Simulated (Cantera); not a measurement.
## Reactions in the system N-O-V

Source: NASA polynomial tables (part measured, part estimated), evaluated in Cantera. Values are per mole of reaction as written; species without (g) are pure solids or liquids, kept so even where they would boil at 1 bar. VN, VO: taken at fixed stoichiometry.

2 V + 2 NO(g) ⇌ 2 VN + O₂(g)

```
T (K)  ΔH° (kJ)  ΔS° (J/K)  ΔG° (kJ)  log10 K
-----  --------  ---------  --------  -------
1450     -603.6     -184.5    -336.0    12.10
1500     -602.9     -184.1    -326.8    11.38
1550     -602.2     -183.6    -317.6    10.70
1600     -601.5     -183.2    -308.4    10.07
1650     -600.9     -182.8    -299.3     9.47
1700     -600.2     -182.4    -290.2     8.92
1750     -599.6     -182.0    -281.1     8.39
1800     -599.0     -181.7    -272.0     7.89
```

3 N(g) + VO ⇌ N₂O(g) + VN

| T (K) | ΔH° (kJ) | ΔS° (J/K) | ΔG° (kJ) | log10 K |
|---|---|---|---|---|
| 1450 | -1141.5 | -272.4 | -746.5 | 26.89 |
| 1500 | -1142.1 | -272.8 | -732.9 | 25.52 |
| 1550 | -1142.8 | -273.3 | -719.2 | 24.24 |
| 1600 | -1143.4 | -273.7 | -705.5 | 23.03 |
| 1650 | -1144.0 | -274.0 | -691.9 | 21.90 |
| 1700 | -1144.7 | -274.4 | -678.1 | 20.84 |
| 1750 | -1145.3 | -274.8 | -664.4 | 19.83 |
| 1800 | -1145.9 | -275.1 | -650.7 | 18.88 |
